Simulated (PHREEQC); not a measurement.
Dissolve 0.01 mol/kgw NaHCO3, 0.02 mol/kgw Na2HPO4 and 0.077 mol/kgw NaCl at 62 °C and 500 atm. Closed to the air; pH follows from the charge balance.

The numbers come from PHREEQC with the ion-association model, phreeqc.dat.

Problem. The ionic strength comes out as 0.144 mol/kgw. What activity coefficients do H2PO4-, CO3-2, NaHPO4-, OH-, Na+ get?

Solution. H2PO4- 0.76, CO3-2 0.33, NaHPO4- 0.76, OH- 0.72, Na+ 0.76.

No solid was allowed to form. Complexes and solids missing from the database can't appear. Under pressure, the constants of complexes without a molar volume in the database are unreliable. Away from 25 °C the constants follow the database's enthalpies or fits; those with neither stay at their 25 °C values.
